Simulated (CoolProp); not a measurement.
The fluid at 485.04 K and 3.6 MPa is throttled through a valve to 2.26 MPa with no heat exchange. The same conditions are run with several fluids, on thermodynamics alone (safety and materials aside).

Computed with CoolProp (reference Helmholtz-energy equation of state of each fluid (1,2-dichloroethane: Thol 2015; propylene glycol: Eisenbach 2021; n-hexane: Thol 2019; n-dodecane: Lemmon 2004; octamethylcyclotetrasiloxane (D4): Thol 2015)).

| fluid | temperature change (K) | final density (kg/m³) |
|---|---|---|
| 1,2-dichloroethane | ___ | ___ |
| propylene glycol | +0.2 | 870 |
| n-hexane | ___ | ___ |
| n-dodecane | +0.2 | ___ |
| octamethylcyclotetrasiloxane (D4) | ___ | 727 |

Q: Some entries are withheld; supply them.

A: 
- 1,2-dichloroethane, temperature change (K): -0.3
- 1,2-dichloroethane, final density (kg/m³): 911
- n-hexane, temperature change (K): -1.8
- n-hexane, final density (kg/m³): 414
- n-dodecane, final density (kg/m³): 604
- octamethylcyclotetrasiloxane (D4), temperature change (K): +0.1
